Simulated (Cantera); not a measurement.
## Gas activation for diamond growth

A perfectly stirred reactor is fed with 2.41 % CH4, 92.6 % H2, 1.57 % CO2, 3.43 % N2, at 0.0267 bar; it is held at 2675 K, and followed from long to short residence time.

Model: GRI-Mech 3.0 (53 species, 325 reactions), integrated in Cantera. Radical loss at walls, strong at low pressure, is not modelled.

```tsv
τ (s)	x CH4	x H2	x CO2	x CH2CO	x O
1.7	1.96e-6	0.693	2.66e-7	1.04e-9	2.03e-7
0.62	4.25e-6	0.714	8.22e-7	3.12e-9	5.25e-7
0.23	1.39e-5	0.759	2.99e-6	1.28e-8	1.26e-6
0.088	6.79e-5	0.818	1.29e-5	7.10e-8	2.45e-6
0.033	0.000284	0.857	5.13e-5	3.25e-7	3.63e-6
0.012	0.000850	0.874	0.000172	9.08e-7	4.18e-6
0.0047	0.00198	0.883	0.000502	1.48e-6	3.81e-6
0.0018	0.00434	0.889	0.00148	1.54e-6	2.79e-6
0.00066	0.00885	0.896	0.00421	9.55e-7	1.54e-6
0.00025	0.0149	0.905	0.00920	2.93e-7	5.35e-7
```
x: mole fraction; the columns are a selection and need not sum to one.
